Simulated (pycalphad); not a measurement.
CALPHAD calculation (pycalphad, COST 507 light-alloy database (1999)), 1 atm. The database dates from 1999; later assessments differ in places, in temperatures and in the compounds included. Phase fractions are per mole of atoms.

Problem. Give the equilibrium state of Si-74.24Al (wt.%) at 627 °C.

Solution. 
```
T = 900.00 K, P = 101325 Pa, N = 1 mol of atoms
G = -34177 J/mol, H = 29785 J/mol, S = 71.07 J/(mol K)  (SER reference)
chemical potentials (J/mol): Si -25785, Al -36975
phase             fraction      x(Si)      x(Al)
LIQUID              0.8843     0.1519     0.8481
DIAMOND_A4          0.1157     1.0000    1.9e-06
```

Problem. Give the equilibrium state of Si-74.24Al (wt.%) at 577 °C.

Solution. FCC_A1, fraction 0.761, with 98.5 Al wt.%; DIAMOND_A4, fraction 0.239, with <0.01 Al wt.%.

FCC_A1 is fcc; DIAMOND_A4 is diamond (Si).
